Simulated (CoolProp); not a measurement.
The fluid at 295.86 K and 0.366 MPa is throttled through a valve to 0.0556 MPa with no heat exchange. The same conditions are run with several fluids, on thermodynamics alone (safety and materials aside).

Computed with CoolProp (reference Helmholtz-energy equation of state of each fluid (methane: Setzmann 1991; R1132(E): Akasaka 2024; R1234yf: Lemmon 2022; hydrogen chloride: Thol 2018; ethane: Bücker 2006)).

```csv
fluid,temperature change (K),final density (kg/m³)
methane,-1.4,0.365
R1132(E),-5.2,1.48
R1234yf,-6.3,2.67
hydrogen chloride,-5.1,0.841
ethane,-3.5,0.691
```
